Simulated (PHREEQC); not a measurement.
Part of a PHREEQC output (ion-association model, wateq4f.dat) (species under 1e-09 mol/kgw left out):

```
Initial solution 1.

-----------------------------Solution composition------------------------------

	Elements           Molality       Moles

	Cl                7.528e-02   7.528e-02
	Cu(2)             3.700e-02   3.700e-02
	Fe(2)             6.200e-04   6.200e-04
	K                 4.000e-05   4.000e-05

----------------------------Description of solution----------------------------

                                       pH  =   4.462      Charge balance
                                       pe  =   4.000
                        Activity of water  =   0.998
                 Ionic strength (mol/kgw)  =   1.074e-01
                       Mass of water (kg)  =   1.000e+00
                 Total alkalinity (eq/kg)  =   5.459e-13
                       Temperature (°C)  =  25.00
                  Electrical balance (eq)  =   1.316e-12
 Percent error, 100*(Cat-|An|)/(Cat+|An|)  =   0.00
                               Iterations  =   8
                                  Total H  = 1.110125e+02
                                  Total O  = 5.550626e+01

----------------------------Distribution of species----------------------------

                                               Log       Log       Log    mole V
   Species          Molality    Activity  Molality  Activity     Gamma  cm³/mol

   H+              4.194e-05   3.449e-05    -4.377    -4.462    -0.085      0.00
   H2O             5.551e+01   9.981e-01     1.744    -0.001     0.000     18.07
Cl            7.528e-02
   Cl-             7.253e-02   5.505e-02    -1.139    -1.259    -0.120     (0)
   CuCl+           2.609e-03   1.994e-03    -2.583    -2.700    -0.117     (0)
   CuCl2           5.750e-05   5.894e-05    -4.240    -4.230     0.011     (0)
   FeCl+           2.287e-05   1.781e-05    -4.641    -4.749    -0.109     (0)
   CuCl3-          1.506e-08   1.151e-08    -7.822    -7.939    -0.117     (0)
Cu(2)         3.700e-02
   Cu+2            3.429e-02   1.346e-02    -1.465    -1.871    -0.406     (0)
   CuCl+           2.609e-03   1.994e-03    -2.583    -2.700    -0.117     (0)
   CuCl2           5.750e-05   5.894e-05    -4.240    -4.230     0.011     (0)
   Cu2(OH)2+2      1.819e-05   6.636e-06    -4.740    -5.178    -0.438     (0)
   CuOH+           5.097e-06   3.894e-06    -5.293    -5.410    -0.117     (0)
   Cu(OH)2         2.297e-07   2.355e-07    -6.639    -6.628     0.011     (0)
   CuCl3-          1.506e-08   1.151e-08    -7.822    -7.939    -0.117     (0)
Fe(2)         6.200e-04
   Fe+2            5.971e-04   2.343e-04    -3.224    -3.630    -0.406     (0)
   FeCl+           2.287e-05   1.781e-05    -4.641    -4.749    -0.109     (0)
   FeOH+           2.754e-09   2.144e-09    -8.560    -8.669    -0.109     (0)
K             4.000e-05
   K+              4.000e-05   3.036e-05    -4.398    -4.518    -0.120     (0)

------------------------------Saturation indices-------------------------------

  Phase               SI** log IAP   log K(298 K,   1 atm)

  Atacamite         1.04      8.38    7.34  Cu2(OH)3Cl
  Cu(OH)2          -1.59      7.05    8.64  Cu(OH)2
  H2(g)           -16.92    -20.07   -3.15  H2
  H2O(g)           -1.51     -0.00    1.51  H2O
  Melanothallite   -8.12     -4.39    3.73  CuCl2
  O2(g)           -49.34    -52.23   -2.89  O2
  Tenorite         -0.57      7.05    7.62  CuO

**For a gas, SI = log10(fugacity). Fugacity = pressure * phi / 1 atm.
  For ideal gases, phi = 1.
```

Q: What share of the Cl does its main species hold, and what mean charge does dissolved Cl carry?

A: Cl- holds 96 % of the Cl; over all its species the charge per Cl is -0.93.

No solid was allowed to form. Saturation is exceeded, for instance for Atacamite; the values hold only as long as no solid forms. Rows of some solids may be left out of the saturation table. The pe isn't typed and stays at its default of 4, so the indices of metals, sulfur and redox gases mean little.
